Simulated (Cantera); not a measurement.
Charge: 1 mol Cu, a varied amount of O2, 13 mol N2, held at 0.533 Torr.

Method: chemical equilibrium by Gibbs-energy minimisation in Cantera with the NASA 1993 tables (ideal gas, pure condensed phases). Candidate condensed phases: Cu, CuO, Cu2O; 12 gas species. Mutual solubility and eutectic melting of coexisting phases are not modelled. Equilibrium is a limit: real reactors are often held back by kinetics, nucleation or transport.

What condenses at these points (T in °C, n(O2) in mol): (1075, 1.1); (575, 1.8); (1175, 0.62); (775, 0.21); (575, 0.36); (1275, 1.8); (975, 0.025)?


| T (°C) | n(O2) in mol | condensed phases | Cu condensed (%) |
|---|---|---|---|
| 1075 | 1.1 | Cu2O | 99.5 |
| 575 | 1.8 | CuO | 100.0 |
| 1175 | 0.62 | Cu | 93.6 |
| 775 | 0.21 | Cu + Cu2O | 100.0 |
| 575 | 0.36 | CuO + Cu2O | 100.0 |
| 1275 | 1.8 | Cu | 61.4 |
| 975 | 0.025 | Cu + Cu2O | 99.9 |
